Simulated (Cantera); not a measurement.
A Cantera script and what it prints.

```python
import numpy as np
import cantera as ct

gas_names = """
    O H2O2 HBO2
""".split()
cond_names = """
    B(b) B(L)
""".split()


# ... load() reads the species with a 1 bar reference pressure and builds the phases ...
species = {s.name: s for s in load("nasa_gas.yaml", gas_names) + load("nasa_condensed.yaml", cond_names)}
# Each term lists the table entries of one substance; the one whose range holds T is used.
reactions = {
    '2 O(g) + H2O2(g) + 2 B = 2 HBO2(g)':
        [(-2, ['O']), (-1, ['H2O2']), (-2, ['B(b)', 'B(L)']), (2, ['HBO2'])],
}


def pick(names, T):
    return next(species[n] for n in names if species[n].thermo.min_temp <= T <= species[n].thermo.max_temp)


results = []
for label, terms in reactions.items():
    print(label)
    print("     T/K   dH/kJ  dS/(J/K)   dG/kJ   log10 K")
    for T in [300, 1123, 1323, 1523, 1723, 1923, 2123, 2323, 2523]:
        used = [(nu, pick(names, T)) for nu, names in terms]
        dH = sum(nu * s.thermo.h(T) for nu, s in used) / 1e6
        dS = sum(nu * s.thermo.s(T) for nu, s in used) / 1e3
        dG = dH - T * dS / 1e3
        logK = -dG * 1e6 / (ct.gas_constant * T * np.log(10))
        results.append((label, T, dH, dS, dG, logK, [s.name for _, s in used]))
        print(f"{T:8g} {dH:8.1f} {dS:8.1f} {dG:8.1f} {logK:8.2f}")
```

Result:

```
2 O(g) + H2O2(g) + 2 B = 2 HBO2(g)
     T/K   dH/kJ  dS/(J/K)   dG/kJ   log10 K
     300  -1483.4    -89.0  -1456.7   253.62
    1123  -1502.8   -120.8  -1367.1    63.59
    1323  -1506.9   -124.2  -1342.6    53.01
    1523  -1510.9   -127.0  -1317.4    45.18
    1723  -1514.9   -129.5  -1291.8    39.16
    1923  -1519.0   -131.7  -1265.6    34.38
    2123  -1523.1   -133.8  -1239.1    30.49
    2323  -1527.5   -135.7  -1212.1    27.26
    2523  -1632.7   -180.5  -1177.4    24.38
```

Standard-state values (1 bar) from the NASA 1993 polynomials, evaluated with Cantera. Condensed species are held in their standard states even where they would react or evaporate.
